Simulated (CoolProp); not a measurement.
The fluid at 312.85 K and 0.012 MPa expands adiabatically to 0.00536 MPa with isentropic efficiency 1. The same conditions are run with several fluids, on thermodynamics alone (safety and materials aside).

Model: reference Helmholtz-energy equation of state of each fluid (acetone: Lemmon 2006; R404A: Lemmon 2003; isobutene: Lemmon 2005; R1132(E): Akasaka 2024; R227EA: Lemmon 2016), in CoolProp. Blends and air are pseudo-pure fits.

```
fluid      work (kJ/kg)  final temperature (K)  final density (kg/m³)
---------  ------------  ---------------------  ---------------------
acetone             ___                    ___                  0.132
R404A              20.6                  289.0                    ___
isobutene          35.9                    ___                    ___
R1132(E)            ___                    ___                  0.148
R227EA             12.0                  297.9                    ___
```

Problem. Complete the blanks.

Solution. 
- acetone, work (kJ/kg): 34.3
- acetone, final temperature (K): 285.8
- R404A, final density (kg/m³): 0.218
- isobutene, final temperature (K): 290.2
- isobutene, final density (kg/m³): 0.125
- R1132(E), work (kJ/kg): 31.0
- R1132(E), final temperature (K): 279.8
- R227EA, final density (kg/m³): 0.368
